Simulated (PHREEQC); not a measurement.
Synthetic water in mmol/kgw, 20 °C, pH 7.52, pe -0.1:

```csv
constituent,mmol/kgw
Na,13.5
K,0.167
Ca,2.33
Mg,1.48
Cl,6.89
S(6),0.342
Alkalinity (meq/kgw),14.2
Sr,0.00746
Zn,0.102
B,0.113
```

Valence states are taken as typed.

All values are PHREEQC results (ion-association model, wateq4f.dat), not measurements.

Give the saturation index SI = log(IAP/K) of Magnesite (MgCO3), Zn(OH)2-a (Zn(OH)2), before anything precipitates. Which could form?

Magnesite +0.04; Zn(OH)2-a -2.35. Supersaturated: Magnesite. (pH 7.52.)

The database's zinc carbonate complexes are estimates, stronger than later reviews accept.

A positive SI says that a solid can form, not how fast.
